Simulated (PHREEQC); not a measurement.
Part of a PHREEQC output (ion-association model, phreeqc.dat) (species under 1e-09 mol/kgw left out):

```
Initial solution 1.

-----------------------------Solution composition------------------------------

	Elements           Molality       Moles

	Cl                2.800e-01   2.800e-01
	S(-2)             3.500e-03   3.500e-03
	Zn                1.400e-01   1.400e-01

----------------------------Description of solution----------------------------

                                       pH  =   2.585      Charge balance
                                       pe  =   4.000
    Specific Conductance (µS/cm,  40°C)  = 27938
                        Density (g/cm³)  =   1.00912
                               Volume (L)  =   1.00999
                        Activity of water  =   0.993
                 Ionic strength (mol/kgw)  =   3.453e-01
                       Mass of water (kg)  =   1.000e+00
                 Total alkalinity (eq/kg)  =  -5.640e-13
                       Temperature (°C)  =  40.00
                  Electrical balance (eq)  =   5.594e-13
 Percent error, 100*(Cat-|An|)/(Cat+|An|)  =   0.00
                               Iterations  =   9
                                  Total H  = 1.110194e+02
                                  Total O  = 5.550622e+01

----------------------------Distribution of species----------------------------

                                               Log       Log       Log    mole V
   Species          Molality    Activity  Molality  Activity     Gamma  cm³/mol

   H+              3.369e-03   2.603e-03    -2.473    -2.585    -0.112      0.00
   H2O             5.551e+01   9.935e-01     1.744    -0.003     0.000     18.16
Cl            2.800e-01
   Cl-             2.395e-01   1.602e-01    -0.621    -0.795    -0.175     18.86
   ZnCl+           2.977e-02   1.998e-02    -1.526    -1.700    -0.173     -2.95
   ZnCl2           3.278e-03   3.549e-03    -2.484    -2.450     0.035     77.90
   ZnCl3-          1.036e-03   6.950e-04    -2.985    -3.158    -0.173     15.98
   ZnCl4-2         2.633e-04   6.249e-05    -3.580    -4.204    -0.625    150.35
   ZnOHCl          4.614e-08   4.996e-08    -7.336    -7.301     0.035     (0)
S(-2)         3.500e-03
   Zn(HS)2         1.684e-03   1.824e-03    -2.774    -2.739     0.035     (0)
   H2S             1.312e-04   1.421e-04    -3.882    -3.847     0.035     37.21
   HS-             1.405e-08   9.211e-09    -7.852    -8.036    -0.183     21.65
Zn            1.400e-01
   Zn+2            1.040e-01   2.468e-02    -0.983    -1.608    -0.625    -25.06
   ZnCl+           2.977e-02   1.998e-02    -1.526    -1.700    -0.173     -2.95
   ZnCl2           3.278e-03   3.549e-03    -2.484    -2.450     0.035     77.90
   Zn(HS)2         1.684e-03   1.824e-03    -2.774    -2.739     0.035     (0)
   ZnCl3-          1.036e-03   6.950e-04    -2.985    -3.158    -0.173     15.98
   ZnCl4-2         2.633e-04   6.249e-05    -3.580    -4.204    -0.625    150.35
   ZnOHCl          4.614e-08   4.996e-08    -7.336    -7.301     0.035     (0)
   ZnOH+           4.209e-08   3.051e-08    -7.376    -7.516    -0.140     (0)

------------------------------Saturation indices-------------------------------

  Phase               SI** log IAP   log K(313 K,   1 atm)

  H2(g)           -13.25    -16.38   -3.13  H2
  H2O(g)           -1.14     -0.00    1.14  H2O
  H2S(g)           -2.66    -10.62   -7.96  H2S
  O2(g)           -52.03    -55.02   -2.98  O2
  Sphalerite        4.27     -7.06  -11.33  ZnS
  Sulfur            4.77      9.32    4.55  S
  Zn(OH)2(e)       -7.94      3.56   11.50  Zn(OH)2

**For a gas, SI = log10(fugacity). Fugacity = pressure * phi / 1 atm.
  For ideal gases, phi = 1.
```

**Question.** What share of the Cl does its main species hold, and what mean charge does dissolved Cl carry?

**Answer.** Cl- holds 86 % of the Cl; over all its species the charge per Cl is -0.75.

Precipitation was switched off in this run. Saturation is exceeded, for instance for Sphalerite (slow to form); the values hold only as long as no solid forms. Away from 25 °C the constants follow the database's enthalpies or fits; those with neither stay at their 25 °C values. Rows of some solids may be left out of the saturation table. The pe isn't typed and stays at its default of 4, so the indices of metals, sulfur and redox gases mean little. The printed conductance leaves out ions that have no diffusion coefficient in the database. Solids whose constants lack an enthalpy keep their 25 °C log K in the table.
